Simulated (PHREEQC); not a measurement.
PHREEQC input (ion-association model, phreeqc.dat):

```
SOLUTION 1
  temp 25
  units mol/kgw
  pH 7 charge
  F 0.362
  Na 0.012
  Si 4.4e-07
END
```

Output (species under 1e-12 mol/kgw left out):

```
Initial solution 1.

-----------------------------Solution composition------------------------------

	Elements           Molality       Moles

	F                 3.620e-01   3.620e-01
	Na                1.200e-02   1.200e-02
	Si                4.400e-07   4.400e-07

----------------------------Description of solution----------------------------

                                       pH  =   1.762      Charge balance
                                       pe  =   4.000
    Specific Conductance (µS/cm,  25°C)  = 7419
                        Density (g/cm³)  =   1.00027
                               Volume (L)  =   1.00723
                        Activity of water  =   0.994
                 Ionic strength (mol/kgw)  =   3.178e-02
                       Mass of water (kg)  =   1.000e+00
                 Total alkalinity (eq/kg)  =  -3.500e-01
                       Temperature (°C)  =  25.00
                  Electrical balance (eq)  =  -4.466e-15
 Percent error, 100*(Cat-|An|)/(Cat+|An|)  =  -0.00
                               Iterations  =  11
                                  Total H  = 1.113624e+02
                                  Total O  = 5.550622e+01

----------------------------Distribution of species----------------------------

                                               Log       Log       Log    mole V
   Species          Molality    Activity  Molality  Activity     Gamma  cm³/mol

   H+              1.985e-02   1.731e-02    -1.702    -1.762    -0.060      0.00
   H2O             5.551e+01   9.936e-01     1.744    -0.003     0.000     18.07
F             3.620e-01
   HF              3.128e-01   3.151e-01    -0.505    -0.502     0.003     12.50
   HF2-            1.734e-02   1.468e-02    -1.761    -1.833    -0.072     22.20
   F-              1.444e-02   1.214e-02    -1.840    -1.916    -0.075     -1.18
   NaF             7.029e-05   7.080e-05    -4.153    -4.150     0.003      7.26
   SiF6-2          4.400e-07   2.302e-07    -6.357    -6.638    -0.281     43.13
Na            1.200e-02
   Na+             1.193e-02   1.014e-02    -1.923    -1.994    -0.071     -1.27
   NaF             7.029e-05   7.080e-05    -4.153    -4.150     0.003      7.26
Si            4.400e-07
   SiF6-2          4.400e-07   2.302e-07    -6.357    -6.638    -0.281     43.13

------------------------------Saturation indices-------------------------------

  Phase               SI** log IAP   log K(298 K,   1 atm)

  Chalcedony      -14.73    -18.28   -3.55  SiO2
  H2(g)           -11.57    -14.67   -3.10  H2
  H2O(g)           -1.51     -0.00    1.50  H2O
  O2(g)           -60.15    -63.04   -2.89  O2
  Quartz          -14.30    -18.28   -3.98  SiO2
  SiO2(a)         -15.57    -18.28   -2.71  SiO2

**For a gas, SI = log10(fugacity). Fugacity = pressure * phi / 1 atm.
  For ideal gases, phi = 1.
```

Precipitation was switched off in this run. SiF6-2 is the database's only silicon fluoride. Rows of some solids may be left out of the saturation table. The pe isn't typed and stays at its default of 4, so the indices of metals, sulfur and redox gases mean little. The printed conductance leaves out ions that have no diffusion coefficient in the database.
